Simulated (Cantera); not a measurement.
**Silicon carbide growth: SiCl4 + CH4 + H2**

A closed system holds: 1 mol SiCl4, a varied amount of CH4, 3.4 mol H2, held at 13300 Pa.

Cantera equilibrium calculation (NASA polynomials, part measured and part estimated; ideal gas, pure solids and liquids). Candidate condensed phases: C, C6H6, C7H8, C8H18, Si, SiC; 109 gas species. The tables' values for SiCl3 are old estimates. Rates play no part.

Stable condensed phases:

```
T in K \ n(CH4) in mol
          0.2 0.29 0.38 0.47 0.55 0.64 0.73 0.82  0.9
   2000     A    A    A    A    A    B    B    B    B
   1900     A    A    A    A    A    B    B    B    B
   1800     A    A    A    A    A    A    B    B    B
   1700     A    A    A    A    A    A    A    B    B
   1600     A    A    A    A    A    A    A    B    B
   1500     A    A    A    A    A    A    A    B    B
   1400     A    A    A    A    A    A    B    B    B
   1300     A    A    A    A    A    B    B    B    B
   1200     A    A    A    B    B    B    B    B    B
   1100     A    B    B    B    B    B    B    B    B
```

A: SiC; B: C + SiC.
